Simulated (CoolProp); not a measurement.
The fluid at 295.32 K and 0.0204 MPa expands adiabatically to 0.00174 MPa with isentropic efficiency 0.85. The same conditions are run with several fluids, on thermodynamics alone (safety and materials aside).

Model: reference Helmholtz-energy equation of state of each fluid (acetone: Lemmon 2006; R507A: Lemmon 2003; chlorine: Thol 2021; cis-2-butene: Lemmon 2005), in CoolProp. Blends and air are pseudo-pure fits.

```tsv
fluid	work (kJ/kg)	final temperature (K)	final phase	final density (kg/m³)
acetone	?	245.3	two-phase, vapour fraction 0.966	?
R507A	45.7	237.7	gas	?
chlorine	54.2	177.0	gas	0.0839
cis-2-butene	79.8	234.2	gas	0.0502
```

Task: What belongs in the gaps?

Result: 
- acetone, work (kJ/kg): 77.2
- acetone, final density (kg/m³): 0.0515
- R507A, final density (kg/m³): 0.0871
